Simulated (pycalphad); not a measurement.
All values are pycalphad results on the COST 507 light-alloy database (1999) (1 atm), not direct measurements. The data set is of 1999 and partly superseded. Diffusion is slow at the low end, where real alloys seldom reach equilibrium.

Question: How does the equilibrium phase assembly of Ti-3.944Si (wt.%) change on cooling from 2327 °C to 227 °C?

Answer: 
```
T (°C)  phases above  phases below
------  ------------  ------------
1548.0        liquid  bcc + liquid
1339.8  bcc + liquid  bcc + SI3TI5
1170.1  bcc + SI3TI5   bcc + SITI3
866.3    bcc + SITI3   hcp + SITI3
```
Changes were sought between steps of 100 K, so a narrower field can be missed.

Database names, with the compositions (at.%) that they take in these runs: SI3TI5: Ti 64 Si 36; SITI3: Ti 75 Si 25.
